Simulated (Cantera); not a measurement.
An isothermal, constant-pressure homogeneous reactor starts with C₂H₄ : O₂ : N₂ = 0.024 : 0.029 : 1 (molar parts), equivalence ratio 2.5, at 1500 K and 101000 Pa.

Model: GRI-Mech 3.0 (53 species, 325 reactions), integrated in Cantera. GRI-Mech 3.0 was tuned for natural gas; its chemistry of ethylene as a main component is partial and can be far from experiment. The temperature is held fixed by assumption; the heat of reaction is taken as removed at once.

One state of this run: x C₂H₄ = 3.08e-5; x O₂ = 5.55e-6; x H₂O = 0.0168; x CH₄ = 0.00141; x HCN = 6.97e-6; x C₂H = 1.39e-9. x: mole fraction; the columns are a selection and need not sum to one.

### Question
Which value of t (s) does it belong to?
A) 0.0503
B) 0.146
C) 0.000709
D) 2.90e-5

### Answer
B, 0.146
